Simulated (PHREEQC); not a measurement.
Part of a PHREEQC output (ion-association model, wateq4f.dat) (species under 1e-09 mol/kgw left out):

```
Initial solution 1.

-----------------------------Solution composition------------------------------

	Elements           Molality       Moles

	Br                1.500e-03   1.500e-03
	Cl                2.200e-03   2.200e-03
	Mn(2)             1.400e-02   1.400e-02
	N(5)              2.800e-03   2.800e-03
	Pb                1.400e-03   1.400e-03
	S(6)              1.400e-02   1.400e-02
	Sr                1.100e-03   1.100e-03

----------------------------Description of solution----------------------------

                                       pH  =   3.043      Charge balance
                                       pe  =   4.000
                        Activity of water  =   0.999
                 Ionic strength (mol/kgw)  =   4.490e-02
                       Mass of water (kg)  =   1.000e+00
                 Total alkalinity (eq/kg)  =  -1.500e-03
                       Temperature (°C)  =  25.00
                  Electrical balance (eq)  =  -4.482e-12
 Percent error, 100*(Cat-|An|)/(Cat+|An|)  =  -0.00
                               Iterations  =   7
                                  Total H  = 1.110139e+02
                                  Total O  = 5.557062e+01

----------------------------Distribution of species----------------------------

                                               Log       Log       Log    mole V
   Species          Molality    Activity  Molality  Activity     Gamma  cm³/mol

   H+              1.056e-03   9.058e-04    -2.977    -3.043    -0.066      0.00
   H2O             5.551e+01   9.994e-01     1.744    -0.000     0.000     18.07
Br            1.500e-03
   Br-             1.475e-03   1.220e-03    -2.831    -2.914    -0.082     (0)
   PbBr+           2.543e-05   2.104e-05    -4.595    -4.677    -0.082     (0)
   PbBr2           1.188e-08   1.201e-08    -7.925    -7.921     0.004     (0)
Cl            2.200e-03
   Cl-             2.132e-03   1.748e-03    -2.671    -2.757    -0.086     (0)
   MnCl+           4.342e-05   3.610e-05    -4.362    -4.443    -0.080     (0)
   PbCl+           2.463e-05   2.038e-05    -4.608    -4.691    -0.082     (0)
   PbCl2           5.588e-08   5.646e-08    -7.253    -7.248     0.004     (0)
   MnCl2           2.726e-08   2.754e-08    -7.564    -7.560     0.004     (0)
Mn(2)         1.400e-02
   Mn+2            1.023e-02   5.070e-03    -1.990    -2.295    -0.305     (0)
   MnSO4           3.726e-03   3.764e-03    -2.429    -2.424     0.004     (0)
   MnCl+           4.342e-05   3.610e-05    -4.362    -4.443    -0.080     (0)
   Mn(NO3)2        1.029e-07   1.039e-07    -6.988    -6.983     0.004     (0)
   MnCl2           2.726e-08   2.754e-08    -7.564    -7.560     0.004     (0)
N(5)          2.800e-03
   NO3-            2.788e-03   2.269e-03    -2.555    -2.644    -0.089     (0)
   PbNO3+          1.188e-05   9.831e-06    -4.925    -5.007    -0.082     (0)
   Mn(NO3)2        1.029e-07   1.039e-07    -6.988    -6.983     0.004     (0)
Pb            1.400e-03
   PbSO4           6.807e-04   6.878e-04    -3.167    -3.163     0.004     (0)
   Pb+2            6.251e-04   2.929e-04    -3.204    -3.533    -0.329     (0)
   Pb(SO4)2-2      3.217e-05   1.507e-05    -4.493    -4.822    -0.329     (0)
   PbBr+           2.543e-05   2.104e-05    -4.595    -4.677    -0.082     (0)
   PbCl+           2.463e-05   2.038e-05    -4.608    -4.691    -0.082     (0)
   PbNO3+          1.188e-05   9.831e-06    -4.925    -5.007    -0.082     (0)
   PbCl2           5.588e-08   5.646e-08    -7.253    -7.248     0.004     (0)
   PbBr2           1.188e-08   1.201e-08    -7.925    -7.921     0.004     (0)
   PbOH+           7.616e-09   6.302e-09    -8.118    -8.201    -0.082     (0)
S(6)          1.400e-02
   SO4-2           8.774e-03   4.176e-03    -2.057    -2.379    -0.322     (0)
   MnSO4           3.726e-03   3.764e-03    -2.429    -2.424     0.004     (0)
   PbSO4           6.807e-04   6.878e-04    -3.167    -3.163     0.004     (0)
   HSO4-           4.445e-04   3.677e-04    -3.352    -3.434    -0.082     (0)
   SrSO4           3.108e-04   3.140e-04    -3.508    -3.503     0.004     (0)
   Pb(SO4)2-2      3.217e-05   1.507e-05    -4.493    -4.822    -0.329     (0)
Sr            1.100e-03
   Sr+2            7.892e-04   3.857e-04    -3.103    -3.414    -0.311     (0)
   SrSO4           3.108e-04   3.140e-04    -3.508    -3.503     0.004     (0)

------------------------------Saturation indices-------------------------------

  Phase               SI** log IAP   log K(298 K,   1 atm)

  Anglesite         1.88     -5.91   -7.79  PbSO4
  Birnessite      -25.72     17.88   43.60  MnO2
  Celestite         0.84     -5.79   -6.63  SrSO4
  Cotunnite        -4.28     -9.05   -4.77  PbCl2
  H2(g)           -14.09    -17.24   -3.15  H2
  H2O(g)           -1.51     -0.00    1.51  H2O
  Hausmannite     -35.57     25.46   61.03  Mn3O4
  Larnakite        -3.08     -3.36   -0.28  PbO:PbSO4
  Litharge        -10.17      2.55   12.72  PbO
  Manganite       -14.51     10.83   25.34  MnOOH
  Massicot        -10.36      2.55   12.91  PbO
  Minium          -51.95     21.74   73.69  Pb3O4
  MnCl2:4H2O      -10.52     -7.81    2.71  MnCl2:4H2O
  MnSO4            -7.34     -4.67    2.67  MnSO4
  Nsutite         -24.69     17.88   42.56  MnO2
  O2(g)           -55.02    -57.91   -2.89  O2
  Pb(OH)2          -5.60      2.55    8.15  Pb(OH)2
  Pb2O(OH)2       -21.10      5.10   26.20  PbO:Pb(OH)2
  Pb2O3           -41.85     19.19   61.04  Pb2O3
  Pb3O2SO4        -11.21     -0.81   10.40  PbSO4:2PbO
  Pb4(OH)6SO4     -19.36      1.74   21.10  Pb4(OH)6SO4
  Pb4O3SO4        -20.36      1.74   22.10  PbSO4:3PbO
  PbMetal         -15.80    -11.53    4.27  Pb
  PbO:0.3H2O      -10.43      2.55   12.98  PbO:0.33H2O
  Plattnerite     -32.66     16.64   49.30  PbO2
  Pyrochroite     -11.41      3.79   15.20  Mn(OH)2
  Pyrolusite      -23.50     17.88   41.38  MnO2

**For a gas, SI = log10(fugacity). Fugacity = pressure * phi / 1 atm.
  For ideal gases, phi = 1.
```

**Question.** What share of the S does its main species hold, and what mean charge does dissolved S carry?

**Answer.** SO4-2 holds 63 % of the S; over all its species the charge per S is -1.29.

Precipitation was switched off in this run. Examples of supersaturated solids here: Anglesite, Celestite. Others may be too. Rows of some solids may be left out of the saturation table. The pe isn't typed and stays at its default of 4, so the indices of metals, sulfur and redox gases mean little.
